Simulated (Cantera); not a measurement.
Source: NASA polynomial tables (part measured, part estimated), evaluated in Cantera. Values are per mole of reaction as written; species without (g) are pure solids or liquids, kept so even where they would boil at 1 bar. TiO: taken at fixed stoichiometry.

**Question.** Between 998 and 1398 K, where is each reaction favourable under standard conditions?
- H2(g) + 2 Ti2O3 → 4 TiO + 2 OH(g)

**Answer.** 
- H2(g) + 2 Ti2O3 → 4 TiO + 2 OH(g): ΔG° is 746 kJ at 998 K and 674 kJ at 1398 K; it stays positive (K < 1). ΔH° is 936 kJ and ΔS° 188 J/K at 1398 K.
